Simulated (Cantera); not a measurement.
Cantera with NASA thermochemical tables; ideal gases at 1 bar, condensed phases pure. Values are per mole of reaction as written; species without (g) are pure solids or liquids, kept so even where they would boil at 1 bar. TiN: taken at fixed stoichiometry.

### Question
Between 350 and 550 K, where is each reaction favourable under standard conditions?
- Ti + 2 Cl(g) → TiCl2
- 2 TiCl3(g) + N2(g) → 6 Cl(g) + 2 TiN
- 2 TiN + 6 TiCl4 → 8 TiCl3(g) + N2(g)

### Answer
- Ti + 2 Cl(g) → TiCl2: ΔG° is -662 kJ at 350 K and -608 kJ at 550 K; it stays negative (K > 1). ΔH° is -757 kJ and ΔS° -272 J/K at 550 K.
- 2 TiCl3(g) + N2(g) → 6 Cl(g) + 2 TiN: ΔG° is 1052 kJ at 350 K and 1004 kJ at 550 K; it stays positive (K < 1). ΔH° is 1140 kJ and ΔS° 248 J/K at 550 K.
- 2 TiN + 6 TiCl4 → 8 TiCl3(g) + N2(g): ΔG° is 784 kJ at 350 K and 579 kJ at 550 K; it stays positive (K < 1). ΔH° is 1109 kJ and ΔS° 963 J/K at 550 K.
